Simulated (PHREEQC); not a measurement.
Part of a PHREEQC output (ion-association model, phreeqc.dat) (species under 1e-09 mol/kgw left out):

```
Initial solution 1.

-----------------------------Solution composition------------------------------

	Elements           Molality       Moles

	C(4)              4.850e-02   4.850e-02
	Cl                5.500e-03   5.500e-03
	F                 3.850e-04   3.850e-04
	K                 5.500e-03   5.500e-03
	Na                4.889e-02   4.889e-02

----------------------------Description of solution----------------------------

                                       pH  =   7.745      Charge balance
                                       pe  =   4.000
    Specific Conductance (µS/cm,  70°C)  = 9972
                        Density (g/cm³)  =   0.98080
                               Volume (L)  =   1.02414
                        Activity of water  =   0.998
                 Ionic strength (mol/kgw)  =   5.314e-02
                       Mass of water (kg)  =   1.000e+00
                 Total alkalinity (eq/kg)  =   4.850e-02
                       Total CO2 (mol/kg)  =   4.850e-02
                       Temperature (°C)  =  70.00
                  Electrical balance (eq)  =   2.004e-12
 Percent error, 100*(Cat-|An|)/(Cat+|An|)  =   0.00
                               Iterations  =   6
                                  Total H  = 1.110583e+02
                                  Total O  = 5.565040e+01

----------------------------Distribution of species----------------------------

                                               Log       Log       Log    mole V
   Species          Molality    Activity  Molality  Activity     Gamma  cm³/mol

   OH-             1.132e-05   8.971e-06    -4.946    -5.047    -0.101     -3.90
   H+              2.140e-08   1.798e-08    -7.669    -7.745    -0.076      0.00
   H2O             5.551e+01   9.982e-01     1.744    -0.001     0.000     18.43
C(4)          4.850e-02
   HCO3-           4.523e-02   3.671e-02    -1.345    -1.435    -0.091     26.08
   CO2             1.329e-03   1.345e-03    -2.877    -2.871     0.005     36.77
   NaCO3-          9.670e-04   7.758e-04    -3.015    -3.110    -0.096      0.14
   NaHCO3          6.233e-04   6.310e-04    -3.205    -3.200     0.005      1.80
   CO3-2           3.505e-04   1.520e-04    -3.455    -3.818    -0.363     -6.40
   (CO2)2          1.037e-07   1.049e-07    -6.984    -6.979     0.005     73.54
Cl            5.500e-03
   Cl-             5.500e-03   4.374e-03    -2.260    -2.359    -0.099     18.04
F             3.850e-04
   F-              3.785e-04   2.998e-04    -3.422    -3.523    -0.101     -1.90
   NaF             6.500e-06   6.580e-06    -5.187    -5.182     0.005      8.31
   HF              1.917e-08   1.941e-08    -7.717    -7.712     0.005     13.74
K             5.500e-03
   K+              5.500e-03   4.365e-03    -2.260    -2.360    -0.100     10.07
Na            4.889e-02
   Na+             4.729e-02   3.814e-02    -1.325    -1.419    -0.093      0.19
   NaCO3-          9.670e-04   7.758e-04    -3.015    -3.110    -0.096      0.14
   NaHCO3          6.233e-04   6.310e-04    -3.205    -3.200     0.005      1.80
   NaF             6.500e-06   6.580e-06    -5.187    -5.182     0.005      8.31

------------------------------Saturation indices-------------------------------

  Phase               SI** log IAP   log K(343 K,   1 atm)

  CO2(g)           -1.03     -2.87   -1.85  CO2
  H2(g)           -23.67    -26.81   -3.14  H2
  H2O(g)           -0.52     -0.00    0.51  H2O
  Halite           -5.38     -3.78    1.60  NaCl
  O2(g)           -23.06    -26.14   -3.09  O2
  Sylvite          -5.81     -4.72    1.10  KCl

**For a gas, SI = log10(fugacity). Fugacity = pressure * phi / 1 atm.
  For ideal gases, phi = 1.
```

Q: What share of the C does its main species hold, and what mean charge does dissolved C carry?

A: HCO3- holds 93 % of the C; over all its species the charge per C is -0.97.

No solid was allowed to form. Complexes and solids missing from the database can't appear. Away from 25 °C the constants follow the database's enthalpies or fits; those with neither stay at their 25 °C values. Rows of some solids may be left out of the saturation table. The pe isn't typed and stays at its default of 4, so the indices of metals, sulfur and redox gases mean little. Solids whose constants lack an enthalpy keep their 25 °C log K in the table.
